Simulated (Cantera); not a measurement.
What does this Cantera script print?

```python
import numpy as np
import cantera as ct

gas_names = """
    CL CLO CL2 H HCL HOCL HO2 H2 H2O H2O2 O OH O2 O3 Si SiCL SiCL2 SiCL3 SiCL4 SiH SiHCL3 SiH2 SiH2CL2
    SiH3 SiH3CL SiH4 SiO SiO2 Si2 Si3
""".split()
cond_names = """
    H2O(s) H2O(L) Si(cr) Si(L) SiO2(Lqz) SiO2(hqz) SiO2(L)
""".split()


# ... load() reads the species with a 1 bar reference pressure and builds the phases ...
atoms = {
    'SiCl4': {'Si': 1, 'CL': 4},
    'O2': {'O': 2},
    'H2': {'H': 2},
}
top_T = {}  # K; cautious upper limits of use, not melting points


# ... equilibrate(T, P, feed) seeds the gas with the atoms and calls Mixture.equilibrate('TP', solver="vcs", rtol=1e-11, max_steps=5000) ...
results = []
P = 133.322  # Pa
for T in [723, 823, 923, 1023, 1123, 1223, 1323, 1423, 1523, 1623, 1723, 1823]:
    for m in [0.054, 0.096, 0.17, 0.3, 0.53, 0.93, 1.6, 2.9, 5.1, 9.1, 16]:
        feed = {'SiCl4': 1, 'O2': m, 'H2': 0.71}  # mol
        mix = equilibrate(T, P, feed)
        results.append((T, P, feed, dict(zip(mix.species_names, mix.species_moles))))

for T, P, feed, n in results:
    print(f"{T:7g} {feed['O2']:10.4g}  " + (" + ".join(c for c in cond_names if n.get(c, 0) > 1e-12) or "gas only"))
```

Output:

```
    723      0.054  SiO2(Lqz)
    723      0.096  SiO2(Lqz)
    723       0.17  SiO2(Lqz)
    723        0.3  SiO2(Lqz)
    723       0.53  SiO2(Lqz)
    723       0.93  SiO2(Lqz)
    723        1.6  SiO2(Lqz)
    723        2.9  SiO2(Lqz)
    723        5.1  SiO2(Lqz)
    723        9.1  SiO2(Lqz)
    723         16  SiO2(Lqz)
    823      0.054  SiO2(Lqz)
    823      0.096  SiO2(Lqz)
    823       0.17  SiO2(Lqz)
    823        0.3  SiO2(Lqz)
    823       0.53  SiO2(Lqz)
    823       0.93  SiO2(Lqz)
    823        1.6  SiO2(Lqz)
    823        2.9  SiO2(Lqz)
    823        5.1  SiO2(Lqz)
    823        9.1  SiO2(Lqz)
    823         16  SiO2(Lqz)
    923      0.054  SiO2(hqz)
    923      0.096  SiO2(hqz)
    923       0.17  SiO2(hqz)
    923        0.3  SiO2(hqz)
    923       0.53  SiO2(hqz)
    923       0.93  SiO2(hqz)
    923        1.6  SiO2(hqz)
    923        2.9  SiO2(hqz)
    923        5.1  SiO2(hqz)
    923        9.1  SiO2(hqz)
    923         16  SiO2(hqz)
   1023      0.054  SiO2(hqz)
   1023      0.096  SiO2(hqz)
   1023       0.17  SiO2(hqz)
   1023        0.3  SiO2(hqz)
   1023       0.53  SiO2(hqz)
   1023       0.93  SiO2(hqz)
   1023        1.6  SiO2(hqz)
   1023        2.9  SiO2(hqz)
   1023        5.1  SiO2(hqz)
   1023        9.1  SiO2(hqz)
   1023         16  SiO2(hqz)
   1123      0.054  SiO2(hqz)
   1123      0.096  SiO2(hqz)
   1123       0.17  SiO2(hqz)
   1123        0.3  SiO2(hqz)
   1123       0.53  SiO2(hqz)
   1123       0.93  SiO2(hqz)
   1123        1.6  SiO2(hqz)
   1123        2.9  SiO2(hqz)
   1123        5.1  SiO2(hqz)
   1123        9.1  SiO2(hqz)
   1123         16  SiO2(hqz)
   1223      0.054  SiO2(hqz)
   1223      0.096  SiO2(hqz)
   1223       0.17  SiO2(hqz)
   1223        0.3  SiO2(hqz)
   1223       0.53  SiO2(hqz)
   1223       0.93  SiO2(hqz)
   1223        1.6  SiO2(hqz)
   1223        2.9  SiO2(hqz)
   1223        5.1  SiO2(hqz)
   1223        9.1  SiO2(hqz)
   1223         16  SiO2(hqz)
   1323      0.054  SiO2(hqz)
   1323      0.096  SiO2(hqz)
   1323       0.17  SiO2(hqz)
   1323        0.3  SiO2(hqz)
   1323       0.53  SiO2(hqz)
   1323       0.93  SiO2(hqz)
   1323        1.6  SiO2(hqz)
   1323        2.9  SiO2(hqz)
   1323        5.1  SiO2(hqz)
   1323        9.1  SiO2(hqz)
   1323         16  SiO2(hqz)
   1423      0.054  SiO2(hqz)
   1423      0.096  SiO2(hqz)
   1423       0.17  SiO2(hqz)
   1423        0.3  SiO2(hqz)
   1423       0.53  SiO2(hqz)
   1423       0.93  SiO2(hqz)
   1423        1.6  SiO2(hqz)
   1423        2.9  SiO2(hqz)
   1423        5.1  SiO2(hqz)
   1423        9.1  SiO2(hqz)
   1423         16  SiO2(hqz)
   1523      0.054  SiO2(hqz)
   1523      0.096  SiO2(hqz)
   1523       0.17  SiO2(hqz)
   1523        0.3  SiO2(hqz)
   1523       0.53  SiO2(hqz)
   1523       0.93  SiO2(hqz)
   1523        1.6  SiO2(hqz)
   1523        2.9  SiO2(hqz)
   1523        5.1  SiO2(hqz)
   1523        9.1  SiO2(hqz)
   1523         16  SiO2(hqz)
   1623      0.054  gas only
   1623      0.096  SiO2(hqz)
   1623       0.17  SiO2(hqz)
   1623        0.3  SiO2(hqz)
   1623       0.53  SiO2(hqz)
   1623       0.93  SiO2(hqz)
   1623        1.6  SiO2(hqz)
   1623        2.9  SiO2(hqz)
   1623        5.1  SiO2(hqz)
   1623        9.1  SiO2(hqz)
   1623         16  SiO2(hqz)
   1723      0.054  gas only
   1723      0.096  gas only
   1723       0.17  SiO2(L)
   1723        0.3  SiO2(L)
   1723       0.53  SiO2(L)
   1723       0.93  SiO2(L)
   1723        1.6  SiO2(L)
   1723        2.9  SiO2(L)
   1723        5.1  SiO2(L)
   1723        9.1  SiO2(L)
   1723         16  SiO2(L)
   1823      0.054  gas only
   1823      0.096  gas only
   1823       0.17  gas only
   1823        0.3  SiO2(L)
   1823       0.53  SiO2(L)
   1823       0.93  SiO2(L)
   1823        1.6  SiO2(L)
   1823        2.9  SiO2(L)
   1823        5.1  SiO2(L)
   1823        9.1  SiO2(L)
   1823         16  SiO2(L)
```

Cantera equilibrium calculation (NASA polynomials, part measured and part estimated; ideal gas, pure solids and liquids). The tables' values for SiCl3 are old estimates. The tables hold silica as quartz up to 1696 K and as liquid above; real silica turns to tridymite and cristobalite and melts near 1996 K.
